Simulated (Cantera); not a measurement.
What does this Cantera script print?

```python
import numpy as np
import cantera as ct

gas_names = """
    CS2
""".split()
cond_names = """
    C(gr) NiS2(s) NiS2(L) Ni3S2(I) Ni3S2(II) Ni3S2(L)
""".split()


# ... load() reads the species with a 1 bar reference pressure and builds the phases ...
species = {s.name: s for s in load("nasa_gas.yaml", gas_names) + load("nasa_condensed.yaml", cond_names)}
# Each term lists the table entries of one substance; the one whose range holds T is used.
reactions = {
    '2 C + 3 NiS2 = Ni3S2 + 2 CS2(g)':
        [(-2, ['C(gr)']), (-3, ['NiS2(s)', 'NiS2(L)']), (1, ['Ni3S2(I)', 'Ni3S2(II)', 'Ni3S2(L)']), (2, ['CS2'])],
}


def pick(names, T):
    return next(species[n] for n in names if species[n].thermo.min_temp <= T <= species[n].thermo.max_temp)


results = []
for label, terms in reactions.items():
    print(label)
    print("     T/K   dH/kJ  dS/(J/K)   dG/kJ   log10 K")
    for T in [300, 675, 875, 1075, 1275, 1475, 1675, 1875, 2075, 2275, 2475, 2675]:
        used = [(nu, pick(names, T)) for nu, names in terms]
        dH = sum(nu * s.thermo.h(T) for nu, s in used) / 1e6
        dS = sum(nu * s.thermo.s(T) for nu, s in used) / 1e3
        dG = dH - T * dS / 1e3
        logK = -dG * 1e6 / (ct.gas_constant * T * np.log(10))
        results.append((label, T, dH, dS, dG, logK, [s.name for _, s in used]))
        print(f"{T:8g} {dH:8.1f} {dS:8.1f} {dG:8.1f} {logK:8.2f}")
```

Result:

```
2 C + 3 NiS2 = Ni3S2 + 2 CS2(g)
     T/K   dH/kJ  dS/(J/K)   dG/kJ   log10 K
     300    411.7    382.4    297.0   -51.70
     675    405.8    369.5    156.4   -12.10
     875    460.3    434.9     79.8    -4.76
    1075    482.1    455.6     -7.7     0.37
    1275    482.2    455.8    -98.9     4.05
    1475    283.4    300.5   -159.9     5.66
    1675    282.3    299.8   -219.9     6.86
    1875    281.1    299.1   -279.8     7.79
    2075    279.9    298.5   -339.5     8.55
    2275    278.7    298.0   -399.2     9.17
    2475    277.5    297.5   -458.7     9.68
    2675    276.3    297.0   -518.2    10.12
```

Standard-state values (1 bar) from the NASA 1993 polynomials, evaluated with Cantera. Condensed species are held in their standard states even where they would react or evaporate.
